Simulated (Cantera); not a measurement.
Feed: 1 mol C₂F₆, 0.035 mol H₂, at 2898.15 K and 0.100 bar.

Equilibrium computed with Cantera from the NASA thermochemical tables; the gas is ideal and each condensed phase is pure. Candidate condensed phases: C, C₆H₆, C₇H₈, C₈H₁₈; 95 gas species. The feed counts by its element totals alone. Gases not in the tables: C₂F₆ and larger saturated fluorocarbons. The numbers say what is thermodynamically allowed, not how fast it happens.

Base state: F 0.579, CF₂ 0.341, CF 0.0538, HF 0.0159, CF₃ 0.00494, CF₄ 0.00369, C₃ 0.00101, C 0.000186 (mole fractions); condensed: C(graphite).

What changes in the equilibrium state with this change: H₂ from 0.035 to 0.046 mol?


```json
[
 {"species": "F", "before": "0.579", "after": "0.577"},
 {"species": "CF₂", "before": "0.341", "after": "0.338"},
 {"species": "CF", "before": "0.0538", "after": "0.0536"},
 {"species": "HF", "before": "0.0159", "after": "0.0208"},
 {"species": "H", "before": "1.83e-5", "after": "2.40e-5"},
 {"species": "CF₄", "before": "0.00369", "after": "0.00364"},
 {"species": "CF₃", "before": "0.00494", "after": "0.00488"},
 {"species": "C₂F₂", "before": "0.000142", "after": "0.000141"},
 {"species": "C₅", "before": "1.35e-5", "after": "1.35e-5"},
 {"species": "C(graphite), mol", "before": "0.205", "after": "0.214"}
]
```

What changes in the equilibrium state with this change: 1.9 mol CH₄ added?


```tsv
species	before	after
HF	0.0159	0.826
H	1.83e-5	0.0944
H₂	2.56e-9	0.0683
F	0.579	0.00584
CF₂	0.341	3.46e-5
CF	0.0538	0.000542
CF₄	0.00369	<1e-9
C₂H₂ (acetylene)	<1e-9	0.00313
CF₃	0.00494	5.05e-9
C₄H₂	<1e-9	5.97e-5
C₂F₂	0.000142	1.44e-8
C(graphite), mol	0.205	3.81
```
